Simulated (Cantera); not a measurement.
Cantera with NASA thermochemical tables; ideal gases at 1 bar, condensed phases pure. Values are per mole of reaction as written; species without (g) are pure solids or liquids, kept so even where they would boil at 1 bar.

O3(g) + 3 Mg(g) ⇌ 3 MgO, with ΔH° = -2386.8 kJ and ΔS° = -604.1 J/K at 300 K.

Q: How far is the shortcut ΔG° ≈ ΔH°(300 K) − T·ΔS°(300 K) from the full temperature-dependent value at 423, 448, 473, 498, 523, 548, 573, 598 K?

A: 
| T (K) | shortcut (kJ) | full (kJ) | difference (kJ) | difference in log10 K |
|---|---|---|---|---|
| 423 | -2131.3 | -2131.6 | 0.3 | -0.04 |
| 448 | -2116.2 | -2116.7 | 0.5 | -0.06 |
| 473 | -2101.1 | -2101.8 | 0.7 | -0.08 |
| 498 | -2086.0 | -2086.9 | 0.9 | -0.10 |
| 523 | -2070.9 | -2072.1 | 1.2 | -0.12 |
| 548 | -2055.8 | -2057.3 | 1.5 | -0.14 |
| 573 | -2040.7 | -2042.5 | 1.8 | -0.17 |
| 598 | -2025.6 | -2027.8 | 2.2 | -0.19 |
The shortcut ignores the heat-capacity change of the reaction.
